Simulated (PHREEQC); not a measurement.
Part of a PHREEQC output (ion-association model, phreeqc.dat) (species under 1e-09 mol/kgw left out):

```
Initial solution 1.

-----------------------------Solution composition------------------------------

	Elements           Molality       Moles

	Cl                3.800e-01   3.800e-01
	Fe(2)             3.600e-03   3.600e-03
	Na                1.320e-03   1.320e-03
	S(6)              4.260e-03   4.260e-03
	Zn                1.900e-01   1.900e-01

----------------------------Description of solution----------------------------

                                       pH  =   4.676      Charge balance
                                       pe  =   4.000
    Specific Conductance (µS/cm,  68°C)  = 43654
                        Density (g/cm³)  =   1.00093
                               Volume (L)  =   1.02558
                        Activity of water  =   0.992
                 Ionic strength (mol/kgw)  =   3.799e-01
                       Mass of water (kg)  =   1.000e+00
                 Total alkalinity (eq/kg)  =   2.390e-18
                       Temperature (°C)  =  68.00
                  Electrical balance (eq)  =  -4.445e-17
 Percent error, 100*(Cat-|An|)/(Cat+|An|)  =  -0.00
                               Iterations  =  12
                                  Total H  = 1.110125e+02
                                  Total O  = 5.552329e+01

----------------------------Distribution of species----------------------------

                                               Log       Log       Log    mole V
   Species          Molality    Activity  Molality  Activity     Gamma  cm³/mol

   H+              2.776e-05   2.107e-05    -4.557    -4.676    -0.120      0.00
   OH-             1.088e-08   6.889e-09    -7.963    -8.162    -0.199     -2.93
   H2O             5.551e+01   9.921e-01     1.744    -0.003     0.000     18.40
Cl            3.800e-01
   Cl-             2.667e-01   1.726e-01    -0.574    -0.763    -0.189     18.60
   ZnCl+           7.660e-02   4.976e-02    -1.116    -1.303    -0.187     10.42
   ZnCl2           9.582e-03   1.046e-02    -2.019    -1.981     0.038     49.99
   ZnCl3-          3.905e-03   2.537e-03    -2.408    -2.596    -0.187     16.69
   ZnCl4-2         1.392e-03   2.956e-04    -2.856    -3.529    -0.673    152.48
   FeCl+           2.658e-04   1.888e-04    -3.575    -3.724    -0.149     (0)
   ZnOHCl          5.035e-06   5.496e-06    -5.298    -5.260     0.038     (0)
Fe(2)         3.600e-03
   Fe+2            3.236e-03   7.927e-04    -2.490    -3.101    -0.611    -19.14
   FeCl+           2.658e-04   1.888e-04    -3.575    -3.724    -0.149     (0)
   FeSO4           9.828e-05   1.073e-04    -4.008    -3.970     0.038     -8.91
   FeOH+           2.882e-07   1.956e-07    -6.540    -6.709    -0.168     (0)
   FeHSO4+         3.078e-08   2.187e-08    -7.512    -7.660    -0.149     (0)
Na            1.320e-03
   Na+             1.317e-03   9.226e-04    -2.880    -3.035    -0.154      0.53
   NaSO4-          3.259e-06   2.246e-06    -5.487    -5.649    -0.162     16.87
S(6)          4.260e-03
   ZnSO4           2.243e-03   2.448e-03    -2.649    -2.611     0.038     17.45
   SO4-2           1.867e-03   3.828e-04    -2.729    -3.417    -0.688     19.05
   FeSO4           9.828e-05   1.073e-04    -4.008    -3.970     0.038     -8.91
   Zn(SO4)2-2      2.240e-05   5.704e-06    -4.650    -5.244    -0.594     11.60
   NaSO4-          3.259e-06   2.246e-06    -5.487    -5.649    -0.162     16.87
   HSO4-           3.230e-06   2.295e-06    -5.491    -5.639    -0.149     42.16
   FeHSO4+         3.078e-08   2.187e-08    -7.512    -7.660    -0.149     (0)
Zn            1.900e-01
   Zn+2            9.622e-02   2.043e-02    -1.017    -1.690    -0.673    -26.18
   ZnCl+           7.660e-02   4.976e-02    -1.116    -1.303    -0.187     10.42
   ZnCl2           9.582e-03   1.046e-02    -2.019    -1.981     0.038     49.99
   ZnCl3-          3.905e-03   2.537e-03    -2.408    -2.596    -0.187     16.69
   ZnSO4           2.243e-03   2.448e-03    -2.649    -2.611     0.038     17.45
   ZnCl4-2         1.392e-03   2.956e-04    -2.856    -3.529    -0.673    152.48
   ZnOH+           2.568e-05   1.824e-05    -4.590    -4.739    -0.149     (0)
   Zn(SO4)2-2      2.240e-05   5.704e-06    -4.650    -5.244    -0.594     11.60
   ZnOHCl          5.035e-06   5.496e-06    -5.298    -5.260     0.038     (0)

------------------------------Saturation indices-------------------------------

  Phase               SI** log IAP   log K(341 K,   1 atm)

  H2(g)           -17.53    -20.66   -3.14  H2
  H2O(g)           -0.56     -0.00    0.55  H2O
  Halite           -5.40     -3.80    1.60  NaCl
  Melanterite      -4.73     -6.54   -1.82  FeSO4:7H2O
  O2(g)           -35.84    -38.93   -3.08  O2
  Zn(OH)2(e)       -3.84      7.66   11.50  Zn(OH)2

**For a gas, SI = log10(fugacity). Fugacity = pressure * phi / 1 atm.
  For ideal gases, phi = 1.
```

**Question.** What share of the S does its main species hold, and what mean charge does dissolved S carry?

**Answer.** ZnSO4 holds 53 % of the S; over all its species the charge per S is -0.89.

No solid was allowed to form. Constants without temperature data keep their 25 °C values here. Rows of some solids may be left out of the saturation table. The pe isn't typed and stays at its default of 4, so the indices of metals, sulfur and redox gases mean little. The printed conductance leaves out ions that have no diffusion coefficient in the database. Solids whose constants lack an enthalpy keep their 25 °C log K in the table.
